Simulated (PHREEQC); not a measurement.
A solution holds 170 mmol/kgw HF, 0.035 mmol/kgw (CH3)4NF and 3.1 mmol/kgw KH2PO4, at 25 °C. Closed to the air; pH follows from the charge balance.

All values are PHREEQC results (ion-association model, phreeqc.dat), not measurements.

Precipitation was switched off in this run.

Question: Order these F species by the share of F that they hold, largest first: HF2-, HF, F-.

Answer: HF (88 %), HF2- (6.5 %), F- (5.7 %)

The pH is 1.93 and the ionic strength 0.0163 mol/kgw. (CH3)4N+ isn't in the database: it is added as a free cation with an ion size of 4 Å.
